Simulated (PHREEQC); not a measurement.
HNO3 is added in steps, without added water, to 1 kg of water holding 0.0099 mol CsOH and 3.1e-06 mol H4SiO4, at 20 °C. Oxygen alone is held at its pressure in air (log pO2 = -0.68). CO2 from the air is kept out. The run lets SiO2(a) precipitate or redissolve, and no other solid.

Base run: PHREEQC, ion-association model, wateq4f.dat. Each further column changes one thing. The table gives H4SiO4 (mol/kgw).

```
HNO3 added (mol)     base  diluted 5-fold with water  H4SiO4 from 3.1e-06 to 1.55e-05 mol/kgw  no solid may form
----------------  -------  -------------------------  ---------------------------------------  -----------------
0                 1.58e-8                    1.65e-8                                  7.91e-8            1.58e-8
0.004125          2.79e-8                    6.20e-7                                  1.40e-7            2.79e-8
0.006875          5.41e-8                    6.20e-7                                  2.71e-7            5.41e-8
0.011             3.10e-6                    6.20e-7                                  1.55e-5            3.10e-6
0.01512           3.10e-6                    6.20e-7                                  1.55e-5            3.10e-6
0.01787           3.10e-6                    6.20e-7                                  1.55e-5            3.10e-6
0.022             3.10e-6                    6.20e-7                                  1.55e-5            3.10e-6
```
